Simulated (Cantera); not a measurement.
What does this Cantera script print?

```python
import numpy as np
import cantera as ct

gas = ct.Solution("gri30.yaml")
gas.TPX = 725, 1000000, {'C2H6': 1, 'O2': 4.55, 'N2': 17.1}
inlet = ct.Reservoir(gas, clone=True)
gas.equilibrate("HP")  # start burning
reactor = ct.IdealGasConstPressureReactor(gas, energy="on", clone=False)
exhaust = ct.Reservoir(gas, clone=True)
tau = [0.36, 0.088, 0.022, 0.0052, 0.0013, 0.00031, 7.6e-05, 1.8e-05, 4.5e-06][0]
for a, b in ((inlet, reactor), (reactor, exhaust)):
    ct.MassFlowController(a, b, mdot=lambda t: reactor.mass / tau)
net = ct.ReactorNet([reactor])
show = ['C2H6', 'O2', 'OH', 'H2O', 'N2O', 'CH2CO']

rows = []
print(f"{'tau/s':>10s}{'T/K':>9s}" + "".join(f"{s:>11s}" for s in show))
for tau in [0.36, 0.088, 0.022, 0.0052, 0.0013, 0.00031, 7.6e-05, 1.8e-05, 4.5e-06]:
    net.initial_time = 0.0
    net.advance(30 * tau)
    before = gas.X
    net.advance(40 * tau)
    drift = np.max(np.abs(gas.X - before) / (gas.X + 1e-9))
    rows.append([gas.T, *gas[show].X, drift])
    print(f"{tau:10.3e}{gas.T:9.1f}" + "".join(f"{x:11.3e}" for x in gas[show].X))
```

Result:

```
     tau/s      T/K       C2H6         O2         OH        H2O        N2O      CH2CO
 3.600e-01   2295.3  8.420e-09  4.223e-02  3.073e-03  1.274e-01  1.152e-06  6.029e-09
 8.800e-02   2297.5  3.388e-08  4.286e-02  3.121e-03  1.273e-01  1.181e-06  2.456e-08
 2.200e-02   2300.7  1.316e-07  4.391e-02  3.221e-03  1.272e-01  1.222e-06  9.784e-08
 5.200e-03   2300.4  5.349e-07  4.487e-02  3.420e-03  1.270e-01  1.293e-06  4.181e-07
 1.300e-03   2290.1  1.992e-06  4.566e-02  3.897e-03  1.264e-01  1.504e-06  1.730e-06
 3.100e-04   2257.8  7.192e-06  4.711e-02  4.941e-03  1.249e-01  1.850e-06  7.345e-06
 7.600e-05   2191.7  2.446e-05  5.025e-02  6.179e-03  1.220e-01  1.866e-06  2.674e-05
 1.800e-05   2065.6  1.019e-04  5.806e-02  6.294e-03  1.178e-01  1.442e-06  9.505e-05
 4.500e-06    725.0  4.415e-02  2.009e-01  8.953e-23 -6.151e-15 -4.157e-20 -7.272e-17
```

Model: GRI-Mech 3.0 (53 species, 325 reactions), integrated in Cantera.
